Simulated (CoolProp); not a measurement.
A single-stage vapour-compression cycle with the fluid: evaporating at 246.15 K (dew point), condensing at 266.15 K (bubble point), superheat 8 K, subcooling 0 K, compressor efficiency 0.9, no pressure losses. The same conditions are run with several fluids, on thermodynamics alone (safety and materials aside).

Values from CoolProp's reference Helmholtz-energy equation of state of each fluid (CH2F2 (R32): Tillner-Roth 1997; R21: Platzer 1990; R1123: Akasaka 2020; hydrogen chloride: Thol 2018; R1233zd(E): Akasaka 2022; R142b: Lemmon 2006). The equations of Platzer and Polt are older, rougher fits.

```json
[
 {"fluid": "CH2F2 (R32)", "cooling COP": "9.90", "pressure ratio": "2.09", "discharge temperature (K)": "299.0", "refrigerating effect (kJ/kg)": "327", "volumetric capacity (kJ/m³)": "2690"},
 {"fluid": "R21", "cooling COP": "10.3", "pressure ratio": "2.64", "discharge temperature (K)": "296.3", "refrigerating effect (kJ/kg)": "242", "volumetric capacity (kJ/m³)": "237"},
 {"fluid": "R1123", "cooling COP": "9.84", "pressure ratio": "1.96", "discharge temperature (K)": "282.7", "refrigerating effect (kJ/kg)": "177", "volumetric capacity (kJ/m³)": "3390"},
 {"fluid": "hydrogen chloride", "cooling COP": "9.43", "pressure ratio": "1.81", "discharge temperature (K)": "303.0", "refrigerating effect (kJ/kg)": "338", "volumetric capacity (kJ/m³)": "7990"},
 {"fluid": "R1233zd(E)", "cooling COP": "10.4", "pressure ratio": "2.78", "discharge temperature (K)": "281.4", "refrigerating effect (kJ/kg)": "198", "volumetric capacity (kJ/m³)": "157"},
 {"fluid": "R142b", "cooling COP": "10.3", "pressure ratio": "2.39", "discharge temperature (K)": "282.6", "refrigerating effect (kJ/kg)": "215", "volumetric capacity (kJ/m³)": "482"}
]
```
